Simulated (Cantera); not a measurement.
Cantera run, input and output.

```python
import numpy as np
import cantera as ct

gas = ct.Solution("gri30.yaml")
gas.TPX = 700, 1400000, {'CH4': 1, 'O2': 1.82, 'N2': 6.84}
inlet = ct.Reservoir(gas, clone=True)
gas.equilibrate("HP")  # start burning
reactor = ct.IdealGasConstPressureReactor(gas, energy="on", clone=False)
exhaust = ct.Reservoir(gas, clone=True)
tau = [0.085, 0.044, 0.023, 0.012, 0.0062, 0.0032, 0.0017, 0.00086, 0.00045, 0.00023, 0.00012, 6.2e-05][0]
for a, b in ((inlet, reactor), (reactor, exhaust)):
    ct.MassFlowController(a, b, mdot=lambda t: reactor.mass / tau)
net = ct.ReactorNet([reactor])
show = ['CH4', 'O2', 'H2O2', 'N2O', 'NO', 'CH2O']

rows = []
print(f"{'tau/s':>10s}{'T/K':>9s}" + "".join(f"{s:>11s}" for s in show))
for tau in [0.085, 0.044, 0.023, 0.012, 0.0062, 0.0032, 0.0017, 0.00086, 0.00045, 0.00023, 0.00012, 6.2e-05]:
    net.initial_time = 0.0
    net.advance(30 * tau)
    before = gas.X
    net.advance(40 * tau)
    drift = np.max(np.abs(gas.X - before) / (gas.X + 1e-9))
    rows.append([gas.T, *gas[show].X, drift])
    print(f"{tau:10.3e}{gas.T:9.1f}" + "".join(f"{x:11.3e}" for x in gas[show].X))
```

It prints:

```
     tau/s      T/K        CH4         O2       H2O2        N2O         NO       CH2O
 8.500e-02   2493.1  6.998e-07  6.451e-04  1.255e-07  2.290e-07  1.142e-03  8.430e-08
 4.400e-02   2492.8  1.332e-06  6.649e-04  1.279e-07  2.310e-07  1.122e-03  1.596e-07
 2.300e-02   2492.2  2.484e-06  7.010e-04  1.322e-07  2.345e-07  1.089e-03  2.987e-07
 1.200e-02   2491.2  4.555e-06  7.668e-04  1.399e-07  2.408e-07  1.039e-03  5.541e-07
 6.200e-03   2489.1  8.195e-06  8.840e-04  1.536e-07  2.513e-07  9.699e-04  1.019e-06
 3.200e-03   2485.5  1.425e-05  1.082e-03  1.761e-07  2.679e-07  8.907e-04  1.826e-06
 1.700e-03   2479.8  2.336e-05  1.385e-03  2.095e-07  2.905e-07  8.160e-04  3.102e-06
 8.600e-04   2470.3  3.856e-05  1.884e-03  2.626e-07  3.222e-07  7.431e-04  5.321e-06
 4.500e-04   2457.2  6.099e-05  2.583e-03  3.336e-07  3.578e-07  6.797e-04  8.670e-06
 2.300e-04   2438.5  9.770e-05  3.614e-03  4.332e-07  3.965e-07  6.142e-04  1.413e-05
 1.200e-04   2414.5  1.560e-04  5.006e-03  5.612e-07  4.304e-07  5.448e-04  2.251e-05
 6.200e-05   2382.8  2.579e-04  6.961e-03  7.334e-07  4.554e-07  4.640e-04  3.632e-05
```

Cantera simulation using GRI-Mech 3.0 (53 species, 325 reactions); the numbers are that mechanism's predictions, not measurements. The pressure lies above the range GRI-Mech 3.0 was tuned for (to about 10 atm).
